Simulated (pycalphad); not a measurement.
An equivalent pycalphad script:

```python
from pycalphad import Database, equilibrium, calculate, variables as v
import numpy as np
db = Database('COST507.tdb')
comps = ['B', 'N', 'VA']
phases = ['BETA_RHOMBO_B', 'BN_HP4', 'GAS', 'LIQUID']
eq = equilibrium(db, comps, phases, {v.X('N'): 0.264, v.T: np.arange(3700, 499, -100), v.P: 101325, v.N: 1}, output=['HM', 'SM'])
```

Computed with pycalphad from the COST 507 light-alloy database (1999), at 1 atm. The data set is of 1999 and partly superseded. Amounts are mole fractions of atoms. Kinetics are ignored, which matters at the lower temperatures.

Results at three of the temperatures:

```
T = 3600.00 K, P = 101325 Pa, N = 1 mol of atoms
G = -242777 J/mol, H = 125577 J/mol, S = 102.32 J/(mol K)  (SER reference)
chemical potentials (J/mol): B -173402, N -436185
phase             fraction       x(B)       x(N)
LIQUID              0.7242     0.9998   0.000173
GAS                 0.2758     0.0434     0.9566
```

```
T = 900.00 K, P = 101325 Pa, N = 1 mol of atoms
G = -77532 J/mol, H = -55036 J/mol, S = 25.00 J/(mol K)  (SER reference)
chemical potentials (J/mol): B -11930, N -260424
phase             fraction       x(B)       x(N)
BN_HP4              0.5280     0.5000     0.5000
BETA_RHOMBO_B       0.4720     1.0000       none
```

```
T = 600.00 K, P = 101325 Pa, N = 1 mol of atoms
G = -71228 J/mol, H = -61229 J/mol, S = 16.67 J/(mol K)  (SER reference)
chemical potentials (J/mol): B -5309, N -255002
phase             fraction       x(B)       x(N)
BN_HP4              0.5280     0.5000     0.5000
BETA_RHOMBO_B       0.4720     1.0000       none
```

Changes of the phase set, refined by bisection:

```tsv
T (°C)	phases above	phases below
2396.7	GAS + LIQUID	BN_HP4 + LIQUID
2074.8	BN_HP4 + LIQUID	BETA_RHOMBO_B + BN_HP4
```

Database names, with the compositions (at.%) that they take in these runs: BN_HP4: B 50 N 50. BETA_RHOMBO_B is β-boron. An entry "none" or "no" means that the model of the phase leaves that element out.
